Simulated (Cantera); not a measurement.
Cantera with NASA thermochemical tables; ideal gases at 1 bar, condensed phases pure. Values are per mole of reaction as written; species without (g) are pure solids or liquids, kept so even where they would boil at 1 bar.

2 CuF₂ + N₂O(g) = 2 N(g) + Cu₂O + 2 F₂(g)

```
T (K)    ΔH° (kJ)   ΔS° (J/K)    ΔG° (kJ)     log10 K  condensed phases
-----  ----------  ----------  ----------  ----------  ----------------
523        1767.9       422.8      1546.8     -154.48  CuF₂(s), Cu₂O(s)
598        1766.1       419.6      1515.2     -132.35  CuF₂(s), Cu₂O(s)
673        1764.0       416.2      1483.9     -115.17  CuF₂(s), Cu₂O(s)
748        1761.6       412.9      1452.8     -101.45  CuF₂(s), Cu₂O(s)
823    (withheld)  (withheld)  (withheld)  (withheld)  CuF₂(s), Cu₂O(s)
898        1756.3       406.4      1391.3      -80.93  CuF₂(s), Cu₂O(s)
973        1753.5       403.4      1361.0      -73.06  CuF₂(s), Cu₂O(s)
1048   (withheld)  (withheld)  (withheld)  (withheld)  CuF₂(s), Cu₂O(s)
1123       1636.9       297.9      1302.3      -60.57  CuF₂(l), Cu₂O(s)
1198       1632.7       294.3      1280.1      -55.81  CuF₂(l), Cu₂O(s)
```

What belongs in the gaps?


- 823, ΔH° (kJ): 1759.0
- 823, ΔS° (J/K): 409.6
- 823, ΔG° (kJ): 1421.9
- 823, log10 K: -90.25
- 1048, ΔH° (kJ): 1750.5
- 1048, ΔS° (J/K): 400.5
- 1048, ΔG° (kJ): 1330.8
- 1048, log10 K: -66.33
